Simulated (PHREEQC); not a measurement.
PHREEQC input (ion-association model, phreeqc.dat):

```
SOLUTION 1
  temp 60
  units mol/kgw
  pH 7 charge
  N(5) 0.062
  Cu(2) 0.031
  Cl 0.060037
  K 3.7e-05
END
```

Output:

```
Initial solution 1.

-----------------------------Solution composition------------------------------

	Elements           Molality       Moles

	Cl                6.004e-02   6.004e-02
	Cu(2)             3.100e-02   3.100e-02
	K                 3.700e-05   3.700e-05
	N(5)              6.200e-02   6.200e-02

----------------------------Description of solution----------------------------

                                       pH  =   1.318      Charge balance
                                       pe  =   4.000
    Specific Conductance (µS/cm,  60°C)  = 48594
                        Density (g/cm³)  =   0.98883
                               Volume (L)  =   1.01940
                        Activity of water  =   0.996
                 Ionic strength (mol/kgw)  =   1.412e-01
                       Mass of water (kg)  =   1.000e+00
                 Total alkalinity (eq/kg)  =  -6.000e-02
                       Temperature (°C)  =  60.00
                  Electrical balance (eq)  =   8.032e-11
 Percent error, 100*(Cat-|An|)/(Cat+|An|)  =   0.00
                               Iterations  =   8
                                  Total H  = 1.110724e+02
                                  Total O  = 5.569222e+01

----------------------------Distribution of species----------------------------

                                               Log       Log       Log    mole V
   Species          Molality    Activity  Molality  Activity     Gamma  cm³/mol

   H+              6.000e-02   4.807e-02    -1.222    -1.318    -0.096      0.00
   OH-             2.778e-12   2.001e-12   -11.556   -11.699    -0.142     -3.35
   H2O             5.551e+01   9.965e-01     1.744    -0.002     0.000     18.32
Cl            6.004e-02
   Cl-             5.405e-02   3.929e-02    -1.267    -1.406    -0.138     18.49
   CuCl+           5.747e-03   4.197e-03    -2.241    -2.377    -0.137     -4.82
   CuCl2           1.203e-04   1.243e-04    -3.920    -3.906     0.014     58.02
   CuCl3-          4.132e-08   3.018e-08    -7.384    -7.520    -0.137     (0)
   CuCl4-2         3.916e-11   1.227e-11   -10.407   -10.911    -0.504     (0)
Cu(2)         3.100e-02
   Cu+2            2.513e-02   8.560e-03    -1.600    -2.068    -0.468    -26.42
   CuCl+           5.747e-03   4.197e-03    -2.241    -2.377    -0.137     -4.82
   CuCl2           1.203e-04   1.243e-04    -3.920    -3.906     0.014     58.02
   CuCl3-          4.132e-08   3.018e-08    -7.384    -7.520    -0.137     (0)
   CuOH+           2.430e-09   1.774e-09    -8.614    -8.751    -0.137     (0)
   Cu2(OH)2+2      9.855e-11   3.089e-11   -10.006   -10.510    -0.504     (0)
   CuCl4-2         3.916e-11   1.227e-11   -10.407   -10.911    -0.504     (0)
   Cu(OH)2         7.439e-14   7.685e-14   -13.129   -13.114     0.014     (0)
   Cu(OH)3-        1.283e-25   9.598e-26   -24.892   -25.018    -0.126     (0)
   Cu(OH)4-2       1.267e-36   3.970e-37   -35.897   -36.401    -0.504     (0)
H(0)          2.319e-14
   H2              1.159e-14   1.198e-14   -13.936   -13.922     0.014     28.58
K             3.700e-05
   K+              3.700e-05   2.678e-05    -4.432    -4.572    -0.140     10.07
N(5)          6.200e-02
   NO3-            6.200e-02   4.400e-02    -1.208    -1.357    -0.149     31.98
O(0)          0.000e+00
   O2              0.000e+00   0.000e+00   -54.445   -54.431     0.014     32.38

------------------------------Saturation indices-------------------------------

  Phase               SI** log IAP   log K(333 K,   1 atm)

  H2(g)           -10.78    -13.92   -3.14  H2
  H2O(g)           -0.71     -0.00    0.71  H2O
  O2(g)           -51.37    -54.43   -3.06  O2
  Sylvite          -7.03     -5.98    1.06  KCl

**For a gas, SI = log10(fugacity). Fugacity = pressure * phi / 1 atm.
  For ideal gases, phi = 1.
```

This is a speciation only: nothing precipitates in the calculation. Away from 25 °C the constants follow the database's enthalpies or fits; those with neither stay at their 25 °C values. Rows of some solids may be left out of the saturation table. The pe isn't typed and stays at its default of 4, so the indices of metals, sulfur and redox gases mean little. The printed conductance leaves out ions that have no diffusion coefficient in the database. Solids whose constants lack an enthalpy keep their 25 °C log K in the table.
